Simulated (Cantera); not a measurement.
Cantera with NASA thermochemical tables; ideal gases at 1 bar, condensed phases pure. Values are per mole of reaction as written; species without (g) are pure solids or liquids, kept so even where they would boil at 1 bar. VN, VO: taken at fixed stoichiometry.

3 N(g) + VO → N2O(g) + VN

| T (K) | ΔH° (kJ) | ΔS° (J/K) | ΔG° (kJ) | log10 K |
|---|---|---|---|---|
| 1450 | -1141.5 | -272.4 | -746.5 | 26.89 |
| 1500 | … | … | … | … |
| 1550 | -1142.8 | -273.3 | -719.2 | 24.24 |
| 1600 | -1143.4 | -273.7 | -705.5 | 23.03 |
| 1650 | -1144.0 | -274.0 | -691.9 | 21.90 |
| 1700 | … | … | … | … |
| 1750 | -1145.3 | -274.8 | -664.4 | 19.83 |
| 1800 | … | … | … | … |

Problem. Fill in the missing entries.

Solution. 
- 1500, ΔH° (kJ): -1142.1
- 1500, ΔS° (J/K): -272.8
- 1500, ΔG° (kJ): -732.9
- 1500, log10 K: 25.52
- 1700, ΔH° (kJ): -1144.7
- 1700, ΔS° (J/K): -274.4
- 1700, ΔG° (kJ): -678.1
- 1700, log10 K: 20.84
- 1800, ΔH° (kJ): -1145.9
- 1800, ΔS° (J/K): -275.1
- 1800, ΔG° (kJ): -650.7
- 1800, log10 K: 18.88
